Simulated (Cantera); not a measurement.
A Cantera script and what it prints.

```python
import numpy as np
import cantera as ct

gas_names = """
    Fe H H2 H2S N NH NH2 NH3 N2 N2H2 N2H4 S SH SN S2 S8
""".split()
cond_names = """
    Fe(a) Fe(c) Fe(d) Fe(L) FeS(a) FeS(b) FeS(c) FeS(L) FeS2(s) S(cr1) S(cr2) S(L)
""".split()


# ... load() reads the species with a 1 bar reference pressure and builds the phases ...
atoms = {
    'FeS2': {'Fe': 1, 'S': 2},
    'H2': {'H': 2},
    'N2': {'N': 2},
}
top_T = {'FeS2(s)': 1010}  # K; cautious upper limits of use, not melting points


# ... equilibrate(T, P, feed) seeds the gas with the atoms and calls Mixture.equilibrate('TP', solver="vcs", rtol=1e-11, max_steps=5000) ...
results = []
P = 2300  # Pa
for T in [1348, 1423, 1498, 1573, 1648, 1723, 1798, 1873, 1948, 2023]:
    for m in [11, 13, 15, 18, 21, 24, 29, 34, 40, 47, 55]:
        feed = {'FeS2': 1, 'H2': 10, 'N2': m}  # mol
        mix = equilibrate(T, P, feed)
        results.append((T, P, feed, dict(zip(mix.species_names, mix.species_moles))))

for T, P, feed, n in results:
    print(f"{T:7g} {feed['N2']:10.4g}  " + (" + ".join(c for c in cond_names if n.get(c, 0) > 1e-12) or "gas only"))
```

Output:

```
   1348         11  FeS(c)
   1348         13  FeS(c)
   1348         15  FeS(c)
   1348         18  FeS(c)
   1348         21  FeS(c)
   1348         24  FeS(c)
   1348         29  FeS(c)
   1348         34  FeS(c)
   1348         40  FeS(c)
   1348         47  FeS(c)
   1348         55  FeS(c)
   1423         11  FeS(c)
   1423         13  FeS(c)
   1423         15  FeS(c)
   1423         18  FeS(c)
   1423         21  FeS(c)
   1423         24  FeS(c)
   1423         29  FeS(c)
   1423         34  FeS(c)
   1423         40  FeS(c)
   1423         47  FeS(c)
   1423         55  FeS(c)
   1498         11  FeS(L)
   1498         13  FeS(L)
   1498         15  FeS(L)
   1498         18  FeS(L)
   1498         21  FeS(L)
   1498         24  FeS(L)
   1498         29  FeS(L)
   1498         34  FeS(L)
   1498         40  FeS(L)
   1498         47  FeS(L)
   1498         55  FeS(L)
   1573         11  FeS(L)
   1573         13  FeS(L)
   1573         15  FeS(L)
   1573         18  FeS(L)
   1573         21  FeS(L)
   1573         24  FeS(L)
   1573         29  FeS(L)
   1573         34  FeS(L)
   1573         40  FeS(L)
   1573         47  FeS(L)
   1573         55  FeS(L)
   1648         11  FeS(L)
   1648         13  FeS(L)
   1648         15  FeS(L)
   1648         18  FeS(L)
   1648         21  FeS(L)
   1648         24  FeS(L)
   1648         29  FeS(L)
   1648         34  FeS(L)
   1648         40  FeS(L)
   1648         47  FeS(L)
   1648         55  FeS(L)
   1723         11  FeS(L)
   1723         13  FeS(L)
   1723         15  FeS(L)
   1723         18  FeS(L)
   1723         21  FeS(L)
   1723         24  FeS(L)
   1723         29  FeS(L)
   1723         34  Fe(d) + FeS(L)
   1723         40  Fe(d) + FeS(L)
   1723         47  Fe(d) + FeS(L)
   1723         55  Fe(d) + FeS(L)
   1798         11  Fe(d) + FeS(L)
   1798         13  Fe(d) + FeS(L)
   1798         15  Fe(d) + FeS(L)
   1798         18  Fe(d) + FeS(L)
   1798         21  Fe(d) + FeS(L)
   1798         24  Fe(d) + FeS(L)
   1798         29  Fe(d) + FeS(L)
   1798         34  Fe(d)
   1798         40  Fe(d)
   1798         47  Fe(d)
   1798         55  Fe(d)
   1873         11  Fe(L)
   1873         13  Fe(L)
   1873         15  Fe(L)
   1873         18  Fe(L)
   1873         21  Fe(L)
   1873         24  Fe(L)
   1873         29  Fe(L)
   1873         34  Fe(L)
   1873         40  Fe(L)
   1873         47  Fe(L)
   1873         55  Fe(L)
   1948         11  Fe(L)
   1948         13  Fe(L)
   1948         15  Fe(L)
   1948         18  Fe(L)
   1948         21  Fe(L)
   1948         24  Fe(L)
   1948         29  Fe(L)
   1948         34  Fe(L)
   1948         40  Fe(L)
   1948         47  Fe(L)
   1948         55  Fe(L)
   2023         11  Fe(L)
   2023         13  Fe(L)
   2023         15  Fe(L)
   2023         18  Fe(L)
   2023         21  Fe(L)
   2023         24  Fe(L)
   2023         29  Fe(L)
   2023         34  Fe(L)
   2023         40  gas only
   2023         47  gas only
   2023         55  gas only
```

Method: chemical equilibrium by Gibbs-energy minimisation in Cantera with the NASA 1993 tables (ideal gas, pure condensed phases). Metal and sulfide melt together well below either melting point, which pure phases cannot show. Mutual solubility and eutectic melting of coexisting phases are not modelled. FeS: taken at fixed stoichiometry.
